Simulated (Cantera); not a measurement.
Standard-state values (1 bar) from the NASA 1993 polynomials, evaluated with Cantera. Values are per mole of reaction as written; species without (g) are pure solids or liquids, kept so even where they would boil at 1 bar. NbO: taken at fixed stoichiometry.

N2O(g) + NbO ⇌ NbO2(g) + N2(g)

```tsv
T (K)	ΔH° (kJ)	ΔS° (J/K)	ΔG° (kJ)	log10 K
1598	?	?	?	?
1648	114.5	172.6	-170.0	5.39
1698	?	?	?	?
1748	111.9	171.1	-187.2	5.59
1798	?	?	?	?
1848	109.3	169.7	-204.2	5.77
1898	108.0	168.9	-212.7	5.85
1948	?	?	?	?
```

Problem. Some entries are withheld; supply them.

Solution. 
- 1598, ΔH° (kJ): 115.7
- 1598, ΔS° (J/K): 173.4
- 1598, ΔG° (kJ): -161.3
- 1598, log10 K: 5.27
- 1698, ΔH° (kJ): 113.2
- 1698, ΔS° (J/K): 171.9
- 1698, ΔG° (kJ): -178.6
- 1698, log10 K: 5.49
- 1798, ΔH° (kJ): 110.6
- 1798, ΔS° (J/K): 170.4
- 1798, ΔG° (kJ): -195.7
- 1798, log10 K: 5.69
- 1948, ΔH° (kJ): 106.6
- 1948, ΔS° (J/K): 168.2
- 1948, ΔG° (kJ): -221.1
- 1948, log10 K: 5.93
